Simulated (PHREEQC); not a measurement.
Synthetic water in mg/kgw, 65 °C, pH 4.01, pe 10.2: Na 57.1; K 0.938; Ca 29.7; Mg 22.9; Cl 38.4; S(6) as SO4 246; Cu(2) 1.54; Al 0.0679; Cd 0.0729; Ba 0.102.

Valence states are taken as typed.

The numbers come from PHREEQC with the ion-association model, phreeqc.dat.

| Quantity | Result |
|---|---|
| ionic strength | 0.00844 mol/kgw |
| specific conductance | 1310 µS/cm |
| total alkalinity | -0.145 meq/kg |
| charge-balance error | -1.2 % |

| species | molality | activity | log γ |
|---|---|---|---|
| Na+ | 0.00246 | 0.00222 | -0.044 |
| SO4-2 | 0.00204 | 0.00136 | -0.176 |
| Cl- | 0.00108 | 0.000975 | -0.045 |
| Mg+2 | 0.000615 | 0.000414 | -0.172 |
| Ca+2 | 0.000612 | 0.000410 | -0.174 |
| MgSO4 | 0.000327 | 0.000327 | 0.001 |
| CaSO4 | 0.000129 | 0.000129 | 0.001 |
| H+ | 0.000107 | 9.77e-5 | -0.040 |
| HSO4- | 3.86e-5 | 3.48e-5 | -0.045 |
| K+ | 2.36e-5 | 2.12e-5 | -0.046 |
| NaSO4- | 2.09e-5 | 1.89e-5 | -0.043 |
| Cu+2 | 1.94e-5 | 1.31e-5 | -0.171 |

No solid was allowed to form. Examples of supersaturated solids here: Barite. Others may be too. At this temperature some constants are extrapolated from 25 °C, and those without enthalpy data are left unchanged.
